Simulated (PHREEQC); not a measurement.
# City or well water: an equilibrium model

A made-up water analysis in mg/L, 25 °C, pH 7.58, pe 8.5: Na 16.2; K 9.52; Ca 12.6; Mg 3.44; Cl 42.7; S(6) as SO4 13; Alkalinity as HCO3 20.4; Si as SiO2 0.226; Li 0.0101; Ba 2.75; Zn 0.0122; N(5) as NO3 0.025.

Valence states are taken as typed.

The numbers come from PHREEQC with the ion-association model, phreeqc.dat.

No solid was allowed to form.

Task: Estimate the specific conductance.

Result: specific conductance 222 µS/cm.

Task: In which forms is S present?

Result: SO4-2 94 %, CaSO4 3.3 %, MgSO4 2.0 %, BaSO4 0.6 % of the S.

The solution is supersaturated, for example in Barite, so a real one may precipitate; this is no full list.
